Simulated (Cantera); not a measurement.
Input (Python, Cantera) and output of one run.

```python
import numpy as np
import cantera as ct

gas_names = """
    O3 B2O2
""".split()
cond_names = """
    B(b) B(L)
""".split()


def load(file, names, dense=False):
    # The tables refer to 1 bar. Condensed volumes are neglected.
    table = {s.name: s for s in ct.Species.list_from_file(file)}
    out = []
    for n in names:
        d = dict(table[n].input_data)
        d["thermo"] = dict(d["thermo"], **{"reference-pressure": 1e5})
        if dense:
            d["equation-of-state"] = {"model": "constant-volume", "density": "1e6 g/cm^3"}
        out.append(ct.Species.from_dict(d))
    return out


species = {s.name: s for s in load("nasa_gas.yaml", gas_names) + load("nasa_condensed.yaml", cond_names)}
# Each term lists the table entries of one substance; the one whose range holds T is used.
reactions = {
    '6 B + 2 O3(g) = 3 B2O2(g)':
        [(-6, ['B(b)', 'B(L)']), (-2, ['O3']), (3, ['B2O2'])],
}


def pick(names, T):
    return next(species[n] for n in names if species[n].thermo.min_temp <= T <= species[n].thermo.max_temp)


results = []
for label, terms in reactions.items():
    print(label)
    print("     T/K   dH/kJ  dS/(J/K)   dG/kJ   log10 K")
    for T in [675, 875, 1075, 1275, 1475, 1675, 1875, 2075, 2275]:
        used = [(nu, pick(names, T)) for nu, names in terms]
        dH = sum(nu * s.thermo.h(T) for nu, s in used) / 1e6
        dS = sum(nu * s.thermo.s(T) for nu, s in used) / 1e3
        dG = dH - T * dS / 1e3
        logK = -dG * 1e6 / (ct.gas_constant * T * np.log(10))
        results.append((label, T, dH, dS, dG, logK, [s.name for _, s in used]))
        print(f"{T:8g} {dH:8.1f} {dS:8.1f} {dG:8.1f} {logK:8.2f}")
```

Output:

```
6 B + 2 O3(g) = 3 B2O2(g)
     T/K   dH/kJ  dS/(J/K)   dG/kJ   log10 K
     675  -1652.7    215.4  -1798.1   139.14
     875  -1657.4    209.3  -1840.5   109.87
    1075  -1662.9    203.7  -1881.8    91.44
    1275  -1668.6    198.8  -1922.0    78.74
    1475  -1675.1    194.1  -1961.3    69.46
    1675  -1682.9    189.1  -1999.7    62.36
    1875  -1692.5    183.7  -2036.9    56.74
    2075  -1704.4    177.7  -2073.1    52.19
    2275  -1718.6    171.2  -2108.0    48.40
```

Source: NASA polynomial tables (part measured, part estimated), evaluated in Cantera. Condensed species are held in their standard states even where they would react or evaporate.
